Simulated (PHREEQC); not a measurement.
0.75 g of hydrous ferric oxide (600 m²/g; 0.2 weak and 0.005 strong sites per Fe, Dzombak-Morel constants, diffuse double layer) in 1 kg of water with 0.005 mol/kgw of an inert sodium salt and 0.00088 mol/kgw CuSO4, 0.0026 mol/kgw Na2HAsO4 and 2.6e-05 mol/kgw PbCl2, at 25 °C; the pH is set by adding NaOH or the inert anion's acid. Oxygen alone is held at its pressure in air (log pO2 = -0.68). The system is closed to CO2. No solid was allowed to form.

The series has 17 steps of pH, from 4 to 10.

Equilibrium calculation in PHREEQC: ion-association model, wateq4f.dat.

Task: Near which pH is half of the Cu sorbed, and on which side is more sorbed?

Result: Near pH 6.0, with more sorbed at higher pH.

Task: Near which pH is half of the As sorbed, and on which side is more sorbed?

Result: Near pH 5.9, with more sorbed at lower pH.

Task: At which pH does the surface charge pass through zero?

Result: Near pH 4.4.

Along this series the solution becomes supersaturated in solids that the run did not let form, among them Cu(OH)2, Brochantite, Antlerite, Pb3(AsO4)2, Cu3(AsO4)2:6w. Species that the database lacks are ignored. The database has no arsenate complexes of Pb, Cu. The database's constant for dissolved Cu(OH)2 is higher than later reviews accept.
